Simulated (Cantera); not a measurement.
Input (Python, Cantera) and output of one run.

```python
import numpy as np
import cantera as ct

gas_names = """
    C CH CH2 CH3 CH2OH CH3O CH4 CH3OH CN CO CO2 COOH C2 C2H CHCO,ketyl C2H2,acetylene C2H2,vinylidene
    CH2CO,ketene C2H3,vinyl CH3CN CH3CO,acetyl C2H4 C2H4O,ethylen CH3CHO,ethanal CH3COOH (HCOOH)2 C2H5
    C2H6 CH3OCH3 C2H5OH CCN CNC C2N2 C2O C3 C3H3,propargyl C3H4,allene C3H4,propyne C3H4,cyclo-
    C3H5,allyl C3H6,propylene C3H6,cyclo- C3H6O C3H7,n-propyl C3H7,i-propyl C3H8 C3H8O,1propanol
    C3H8O,2propanol C3O2 C4 C4H2 C4H4,1,3-cyclo- C4H6,butadiene C4H6,2-butyne C4H6,cyclo- C4H8,1-butene
    C4H8,cis2-buten C4H8,tr2-butene C4H8,isobutene C4H8,cyclo- (CH3COOH)2 C4H9,n-butyl C4H9,i-butyl
    C4H9,s-butyl C4H9,t-butyl C4H10,isobutane C4H10,n-butane C4N2 C5 C5H6,1,3cyclo- C5H8,cyclo-
    C5H10,1-pentene C5H10,cyclo- C5H11,pentyl C5H11,t-pentyl C5H12,n-pentane C5H12,i-pentane
    CH3C(CH3)2CH3 C6H2 C6H5,phenyl C6H5O,phenoxy C6H6 C6H5OH,phenol C6H10,cyclo- C6H12,1-hexene
    C6H12,cyclo- C6H13,n-hexyl C7H7,benzyl C7H8 C7H8O,cresol C7H14,1-heptene C7H15,n-heptyl
    C7H16,n-heptane C8H8,styrene C8H10,ethylbenz C8H16,1-octene C8H17,n-octyl C8H18,isooctane
    C8H18,n-octane C9H19,n-nonyl C10H8,naphthale C10H21,n-decyl C12H9,o-bipheny C12H10,bipheny H HCN HCO
    HCCN HNC HNCO HNO HNO2 HNO3 HO2 H2 HCHO,formaldehy HCOOH H2O H2O2 N NCO NH NH2 NH3 NH2OH NO NO2 NO3
    N2 N2H2 N2H4 N2O O OH O2 O3 Si SiC SiC2 SiC4H12 SiH SiH2 SiH3 SiH4 SiN SiO SiO2 Si2 Si2C Si2N Si3
""".split()
cond_names = """
    C(gr) C6H6(L) C7H8(L) C8H18(L),n-octa H2O(s) H2O(L) Si(cr) Si(L) SiC(b) SiO2(Lqz) SiO2(hqz) SiO2(L)
    Si2N2O(s) Si3N4(a)
""".split()


def load(file, names, dense=False):
    # The tables refer to 1 bar. Condensed volumes are neglected.
    table = {s.name: s for s in ct.Species.list_from_file(file)}
    out = []
    for n in names:
        d = dict(table[n].input_data)
        d["thermo"] = dict(d["thermo"], **{"reference-pressure": 1e5})
        if dense:
            d["equation-of-state"] = {"model": "constant-volume", "density": "1e6 g/cm^3"}
        out.append(ct.Species.from_dict(d))
    return out


gas = ct.Solution(thermo="ideal-gas", species=load("nasa_gas.yaml", gas_names))
cond = {s.name: ct.Solution(thermo="fixed-stoichiometry", species=[s], name=s.name)
        for s in load("nasa_condensed.yaml", cond_names, dense=True)}
atoms = {
    'TEOS': {'Si': 1, 'C': 8, 'H': 20, 'O': 4},
    'N2O': {'N': 2, 'O': 1},
    'N2': {'N': 2},
}
top_T = {'C(gr)': 4500, 'SiC(b)': 3050, 'Si2N2O(s)': 2100, 'Si3N4(a)': 2400}  # K; cautious upper limits of use, not melting points


def equilibrate(T, P, feed):
    n = {}
    for name, mol in feed.items():
        for a, k in atoms[name].items():
            n[a] = n.get(a, 0.0) + k * mol
    gas.TPX = T, P, n
    mass = sum(n.values()) * gas.mean_molecular_weight
    gas.equilibrate("TP")
    valid = [c for c in cond.values() if c.min_temp <= T <= top_T.get(c.name, c.max_temp)]
    mix = ct.Mixture([(gas, mass / gas.mean_molecular_weight)] + [(c, 0.0) for c in valid])
    mix.T, mix.P = T, P
    mix.equilibrate("TP", solver="vcs", rtol=1e-11, max_steps=5000)
    return mix


results = []
feed = {'TEOS': 1, 'N2O': 0.34, 'N2': 37}  # mol
for P in [5, 17, 59, 210, 710, 2400, 8400, 29000, 100000]:
    for T in [1573, 1598, 1623, 1648, 1673, 1698, 1723, 1748, 1773, 1798, 1823, 1848, 1873]:
        mix = equilibrate(T, P, feed)
        results.append((T, P, feed, dict(zip(mix.species_names, mix.species_moles))))

for T, P, feed, n in results:
    print(f"{T:7g} {P:10.4g}  " + (" + ".join(c for c in cond_names if n.get(c, 0) > 1e-12) or "gas only"))
```

Output:

```
   1573          5  C(gr) + SiC(b)
   1598          5  C(gr) + SiC(b)
   1623          5  C(gr) + SiC(b)
   1648          5  C(gr) + SiC(b)
   1673          5  C(gr) + SiC(b)
   1698          5  C(gr) + SiC(b)
   1723          5  C(gr) + SiC(b)
   1748          5  C(gr) + SiC(b)
   1773          5  C(gr) + SiC(b)
   1798          5  C(gr) + SiC(b)
   1823          5  C(gr) + SiC(b)
   1848          5  C(gr) + SiC(b)
   1873          5  C(gr) + SiC(b)
   1573         17  C(gr) + SiC(b)
   1598         17  C(gr) + SiC(b)
   1623         17  C(gr) + SiC(b)
   1648         17  C(gr) + SiC(b)
   1673         17  C(gr) + SiC(b)
   1698         17  C(gr) + SiC(b)
   1723         17  C(gr) + SiC(b)
   1748         17  C(gr) + SiC(b)
   1773         17  C(gr) + SiC(b)
   1798         17  C(gr) + SiC(b)
   1823         17  C(gr) + SiC(b)
   1848         17  C(gr) + SiC(b)
   1873         17  C(gr) + SiC(b)
   1573         59  C(gr) + SiC(b)
   1598         59  C(gr) + SiC(b)
   1623         59  C(gr) + SiC(b)
   1648         59  C(gr) + SiC(b)
   1673         59  C(gr) + SiC(b)
   1698         59  C(gr) + SiC(b)
   1723         59  C(gr) + SiC(b)
   1748         59  C(gr) + SiC(b)
   1773         59  C(gr) + SiC(b)
   1798         59  C(gr) + SiC(b)
   1823         59  C(gr) + SiC(b)
   1848         59  C(gr) + SiC(b)
   1873         59  C(gr) + SiC(b)
   1573        210  C(gr) + SiC(b)
   1598        210  C(gr) + SiC(b)
   1623        210  C(gr) + SiC(b)
   1648        210  C(gr) + SiC(b)
   1673        210  C(gr) + SiC(b)
   1698        210  C(gr) + SiC(b)
   1723        210  C(gr) + SiC(b)
   1748        210  C(gr) + SiC(b)
   1773        210  C(gr) + SiC(b)
   1798        210  C(gr) + SiC(b)
   1823        210  C(gr) + SiC(b)
   1848        210  C(gr) + SiC(b)
   1873        210  C(gr) + SiC(b)
   1573        710  C(gr) + SiC(b)
   1598        710  C(gr) + SiC(b)
   1623        710  C(gr) + SiC(b)
   1648        710  C(gr) + SiC(b)
   1673        710  C(gr) + SiC(b)
   1698        710  C(gr) + SiC(b)
   1723        710  C(gr) + SiC(b)
   1748        710  C(gr) + SiC(b)
   1773        710  C(gr) + SiC(b)
   1798        710  C(gr) + SiC(b)
   1823        710  C(gr) + SiC(b)
   1848        710  C(gr) + SiC(b)
   1873        710  C(gr) + SiC(b)
   1573       2400  C(gr) + SiC(b) + Si2N2O(s)
   1598       2400  C(gr) + SiC(b)
   1623       2400  C(gr) + SiC(b)
   1648       2400  C(gr) + SiC(b)
   1673       2400  C(gr) + SiC(b)
   1698       2400  C(gr) + SiC(b)
   1723       2400  C(gr) + SiC(b)
   1748       2400  C(gr) + SiC(b)
   1773       2400  C(gr) + SiC(b)
   1798       2400  C(gr) + SiC(b)
   1823       2400  C(gr) + SiC(b)
   1848       2400  C(gr) + SiC(b)
   1873       2400  C(gr) + SiC(b)
   1573       8400  C(gr) + Si2N2O(s)
   1598       8400  C(gr) + Si2N2O(s)
   1623       8400  C(gr) + Si2N2O(s)
   1648       8400  C(gr) + Si2N2O(s)
   1673       8400  C(gr) + SiC(b)
   1698       8400  C(gr) + SiC(b)
   1723       8400  C(gr) + SiC(b)
   1748       8400  C(gr) + SiC(b)
   1773       8400  C(gr) + SiC(b)
   1798       8400  C(gr) + SiC(b)
   1823       8400  C(gr) + SiC(b)
   1848       8400  C(gr) + SiC(b)
   1873       8400  C(gr) + SiC(b)
   1573    2.9e+04  C(gr) + Si2N2O(s)
   1598    2.9e+04  C(gr) + Si2N2O(s)
   1623    2.9e+04  C(gr) + Si2N2O(s)
   1648    2.9e+04  C(gr) + Si2N2O(s)
   1673    2.9e+04  C(gr) + Si2N2O(s)
   1698    2.9e+04  C(gr) + Si2N2O(s)
   1723    2.9e+04  C(gr) + Si2N2O(s)
   1748    2.9e+04  C(gr) + SiC(b)
   1773    2.9e+04  C(gr) + SiC(b)
   1798    2.9e+04  C(gr) + SiC(b)
   1823    2.9e+04  C(gr) + SiC(b)
   1848    2.9e+04  C(gr) + SiC(b)
   1873    2.9e+04  C(gr) + SiC(b)
   1573      1e+05  C(gr) + Si2N2O(s)
   1598      1e+05  C(gr) + Si2N2O(s)
   1623      1e+05  C(gr) + Si2N2O(s)
   1648      1e+05  C(gr) + Si2N2O(s)
   1673      1e+05  C(gr) + Si2N2O(s)
   1698      1e+05  C(gr) + Si2N2O(s)
   1723      1e+05  C(gr) + Si2N2O(s)
   1748      1e+05  C(gr) + Si2N2O(s)
   1773      1e+05  C(gr) + Si2N2O(s)
   1798      1e+05  C(gr) + Si2N2O(s)
   1823      1e+05  C(gr) + Si2N2O(s)
   1848      1e+05  C(gr) + SiC(b)
   1873      1e+05  C(gr) + SiC(b)
```

These are equilibrium values from Cantera (NASA tables, ideal gas, pure condensed phases), not measurements of a reactor. The feed counts by its element totals alone. Mutual solubility and eutectic melting of coexisting phases are not modelled.
